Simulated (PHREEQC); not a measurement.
Part of a PHREEQC output (ion-association model, phreeqc.dat) (species under 1e-09 mol/kgw left out):

```
Initial solution 1.

-----------------------------Solution composition------------------------------

	Elements           Molality       Moles

	Fe(3)             1.060e-03   1.060e-03
	Mn(2)             1.200e-03   1.200e-03
	S(6)              3.879e-02   3.879e-02

----------------------------Description of solution----------------------------

                                       pH  =   1.404      Charge balance
                                       pe  =   4.000
    Specific Conductance (µS/cm,  25°C)  = 16634
                        Density (g/cm³)  =   0.99976
                               Volume (L)  =   1.00416
                        Activity of water  =   0.999
                 Ionic strength (mol/kgw)  =   6.307e-02
                       Mass of water (kg)  =   1.000e+00
                 Total alkalinity (eq/kg)  =  -7.412e-02
                       Temperature (°C)  =  25.00
                  Electrical balance (eq)  =  -6.939e-18
 Percent error, 100*(Cat-|An|)/(Cat+|An|)  =  -0.00
                               Iterations  =  14
                                  Total H  = 1.110844e+02
                                  Total O  = 5.566138e+01

----------------------------Distribution of species----------------------------

                                               Log       Log       Log    mole V
   Species          Molality    Activity  Molality  Activity     Gamma  cm³/mol

   H+              4.676e-02   3.948e-02    -1.330    -1.404    -0.074      0.00
   H2O             5.551e+01   9.985e-01     1.744    -0.001     0.000     18.07
Fe(3)         1.060e-03
   FeSO4+          7.641e-04   6.201e-04    -3.117    -3.208    -0.091     (0)
   FeHSO4+2        1.540e-04   6.555e-05    -3.813    -4.183    -0.371     (0)
   Fe(SO4)2-       8.870e-05   7.165e-05    -4.052    -4.145    -0.093     (0)
   Fe+3            4.913e-05   1.071e-05    -4.309    -4.970    -0.662     (0)
   FeOH+2          4.032e-06   1.749e-06    -5.394    -5.757    -0.363     (0)
   Fe(OH)2+        1.796e-08   1.465e-08    -7.746    -7.834    -0.089     (0)
   Fe2(OH)2+4      2.507e-09   8.233e-11    -8.601   -10.084    -1.484     (0)
Mn(2)         1.200e-03
   Mn+2            8.448e-04   3.837e-04    -3.073    -3.416    -0.343    -18.54
   MnSO4           3.552e-04   3.604e-04    -3.450    -3.443     0.006     22.54
S(6)          3.879e-02
   HSO4-           2.509e-02   2.027e-02    -1.600    -1.693    -0.093     40.48
   SO4-2           1.225e-02   5.281e-03    -1.912    -2.277    -0.365     15.34
   FeSO4+          7.641e-04   6.201e-04    -3.117    -3.208    -0.091     (0)
   MnSO4           3.552e-04   3.604e-04    -3.450    -3.443     0.006     22.54
   FeHSO4+2        1.540e-04   6.555e-05    -3.813    -4.183    -0.371     (0)
   Fe(SO4)2-       8.870e-05   7.165e-05    -4.052    -4.145    -0.093     (0)

------------------------------Saturation indices-------------------------------

  Phase               SI** log IAP   log K(298 K,   1 atm)

  Fe(OH)3(a)       -5.65     -0.76    4.89  Fe(OH)3
  Goethite          0.24     -0.76   -1.00  FeOOH
  H2(g)           -10.86    -13.96   -3.10  H2
  H2O(g)           -1.50     -0.00    1.50  H2O
  Hausmannite     -52.05      8.98   61.03  Mn3O4
  Hematite          2.49     -1.52   -4.01  Fe2O3
  Manganite       -20.55      4.79   25.34  MnOOH
  O2(g)           -61.57    -64.47   -2.89  O2
  Pyrochroite     -15.81     -0.61   15.20  Mn(OH)2
  Pyrolusite      -31.18     10.20   41.38  MnO2:H2O

**For a gas, SI = log10(fugacity). Fugacity = pressure * phi / 1 atm.
  For ideal gases, phi = 1.
```

### Question
What share of the Fe does its main species hold, and what mean charge does dissolved Fe carry?

### Answer
FeSO4+ holds 72 % of the Fe; over all its species the charge per Fe is 1.07.

This is a speciation only: nothing precipitates in the calculation. The solution is supersaturated, for example in Hematite (slow to form), Goethite (slow to form), so a real one may precipitate; this is no full list. Rows of some solids may be left out of the saturation table. The pe isn't typed and stays at its default of 4, so the indices of metals, sulfur and redox gases mean little.
